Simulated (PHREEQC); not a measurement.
PHREEQC input (Pitzer model, pitzer.dat):

```
SOLUTION 1
  temp 15
  units mol/kgw
  pH 7 charge
  S(6) 0.45
  Mg 0.45
  C(4) 0.013
  Na 0.013
END
```

Output:

```
Initial solution 1.

-----------------------------Solution composition------------------------------

	Elements           Molality       Moles

	C(4)              1.300e-02   1.300e-02
	Mg                4.500e-01   4.500e-01
	Na                1.300e-02   1.300e-02
	S(6)              4.500e-01   4.500e-01

----------------------------Description of solution----------------------------

                                       pH  =   7.377      Charge balance
                                       pe  =   4.000
    Specific Conductance (µS/cm,  15°C)  = 29004
                        Density (g/cm³)  =   1.05381
                               Volume (L)  =   1.00136
                        Activity of water  =   0.991
                 Ionic strength (mol/kgw)  =   1.813e+00
                       Mass of water (kg)  =   1.000e+00
                 Total alkalinity (eq/kg)  =   1.300e-02
                       Total CO2 (mol/kg)  =   1.300e-02
                       Temperature (°C)  =  15.00
                  Electrical balance (eq)  =   1.935e-11
 Percent error, 100*(Cat-|An|)/(Cat+|An|)  =   0.00
                               Iterations  =  15
                         Gamma iterations  =   4
                      Osmotic coefficient  =   0.53930
                         Density of water  =   0.99910
                                  Total H  = 1.110245e+02
                                  Total O  = 5.734477e+01

----------------------------Distribution of species----------------------------

                                                    MacInnes  MacInnes
                                MacInnes       Log       Log       Log    mole V
   Species          Molality    Activity  Molality  Activity     Gamma  cm³/mol

   OH-             3.647e-07   1.072e-07    -6.438    -6.970    -0.532     -1.52
   H+              7.204e-08   4.194e-08    -7.142    -7.377    -0.235      0.00
   H2O             5.551e+01   9.910e-01     1.744    -0.004     0.000     18.03
C(4)          1.300e-02
   HCO3-           1.210e-02   5.276e-03    -1.917    -2.278    -0.360     28.45
   CO2             4.524e-04   5.719e-04    -3.344    -3.243     0.102     33.93
   CO3-2           2.306e-04   4.579e-06    -3.637    -5.339    -1.702      1.10
   MgCO3           2.198e-04   2.198e-04    -3.658    -3.658     0.000    -17.08
Mg            4.500e-01
   Mg+2            4.498e-01   6.521e-02    -0.347    -1.186    -0.839    -19.48
   MgCO3           2.198e-04   2.198e-04    -3.658    -3.658     0.000    -17.08
   MgOH+           1.897e-06   9.693e-07    -5.722    -6.014    -0.292     (0)
Na            1.300e-02
   Na+             1.300e-02   8.383e-03    -1.886    -2.077    -0.191     -0.37
S(6)          4.500e-01
   SO4-2           4.500e-01   2.176e-02    -0.347    -1.662    -1.316     19.72
   HSO4-           1.062e-07   6.617e-08    -6.974    -7.179    -0.205     40.49

------------------------------Saturation indices-------------------------------

  Phase               SI** log IAP   log K(288 K,   1 atm)

  Brucite          -4.12    -15.13  -11.00  Mg(OH)2
  Burkeite        -20.35    -21.12   -0.77  Na6CO3(SO4)2
  CO2(g)           -1.90     -3.24   -1.34  CO2
  Epsomite         -0.95     -2.88   -1.93  MgSO4:7H2O
  H2O(g)           -1.77     -0.00    1.77  H2O
  Hexahydrite      -1.33     -2.87   -1.54  MgSO4:6H2O
  Kieserite        -2.74     -2.85   -0.11  MgSO4:H2O
  Leonhardite      -1.98     -2.86   -0.89  MgSO4:4H2O
  Magnesite         1.27     -6.52   -7.80  MgCO3
  Mirabilite       -4.15     -5.85   -1.71  Na2SO4:10H2O
  Nahcolite        -4.05    -14.79  -10.74  NaHCO3
  Natron           -8.71     -9.53   -0.82  Na2CO3:10H2O
  Pentahydrite     -1.58     -2.87   -1.28  MgSO4:5H2O
  Thenardite       -5.56     -5.82   -0.25  Na2SO4
  Trona           -12.91    -24.29  -11.38  Na3H(CO3)2:2H2O

**For a gas, SI = log10(fugacity). Fugacity = pressure * phi / 1 atm.
  For ideal gases, phi = 1.
```

This is a speciation only: nothing precipitates in the calculation. Examples of supersaturated solids here: Magnesite (slow to form). Others may be too. In brines, pH and single-ion activities rest on the MacInnes convention. Rows of some solids may be left out of the saturation table. The pe isn't typed and stays at its default of 4, so the indices of metals, sulfur and redox gases mean little. Solids whose constants lack an enthalpy keep their 25 °C log K in the table.
